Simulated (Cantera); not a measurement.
Feed: 1 mol SiC, 0.035 mol N₂O, 3.2 mol N₂.

Equilibrium computed with Cantera from the NASA thermochemical tables; the gas is ideal and each condensed phase is pure. Candidate condensed phases: C, Si, SiC, SiO₂, Si₂N₂O, Si₃N₄; 34 gas species. Mutual solubility and eutectic melting of coexisting phases are not modelled. Equilibrium is a limit: real reactors are often held back by kinetics, nucleation or transport.

Stable condensed phases, one row left out:

```
T in K \ P in Pa
            0.10    0.75     5.6      42     320    2400   18000  130000 1000000
   1723        A       B       B       B       B       C       C       D       D
   1673        B       B       B       B       B       C       C       D       D
   1623        B       B       B       B       C       C       E       D       D
   1573        B       B       B       B       C       C       E       D       D
   1523        B       B       B       C       C       C       D       D       D
   1473        B       B       B       C       C       E       D       D       D
   1423        B       B       C       C       C       E       D       D       D
   1373        B       B       C       C       E       D       D       D       D
   1323        B       C       C       C       E       D       D       D       D
   1273        C       C       C       E       D       D       D       D       D
   1173        C       C       E       D       D       D       D       D       D
   1123        C       E       E       D       D       D       D       D       D
```

A: C + SiC; B: SiC; C: SiC + Si₂N₂O; D: C + Si₂N₂O + Si₃N₄; E: C + SiC + Si₂N₂O.

Task: Give the row for 1223 K.

Result: 0.10: SiC + Si₂N₂O; 0.75: SiC + Si₂N₂O; 5.6: C + SiC + Si₂N₂O; 42: C + SiC + Si₂N₂O; 320: C + Si₂N₂O + Si₃N₄; 2400: C + Si₂N₂O + Si₃N₄; 18000: C + Si₂N₂O + Si₃N₄; 130000: C + Si₂N₂O + Si₃N₄; 1000000: C + Si₂N₂O + Si₃N₄.
